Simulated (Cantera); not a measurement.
Predominance diagram of Cu at 1275 K against the partial pressures of O2 and F2 (log10, bar). Standard-state values (1 bar) from the NASA 1993 polynomials, evaluated with Cantera. Candidates: Cu(s), CuF2(l), CuO(s), Cu2O(s). Only these pure phases compete in this equilibrium. 

```
log p(F2) \ log p(O2)
        columns: -21, -19.5, -18, -16.5, -15, -13.5, -12, -10.5, -9, -7.5, -6, -4.5, -3, -1.5, 0
      0  A A A A A A A A A A A A A A A
   -3.8  A A A A A A A A A A A A A A A
   -7.5  A A A A A A A A A A A A A A A
  -11.2  A A A A A A A A A A A A A A A
    -15  B B B B B B B B B B C C C C D
  -18.8  B B B B B B B B B B C C C C D
  -22.5  B B B B B B B B B B C C C C D
  -26.2  B B B B B B B B B B C C C C D
    -30  B B B B B B B B B B C C C C D
```

A: CuF2(l); B: Cu(s); C: Cu2O(s); D: CuO(s).
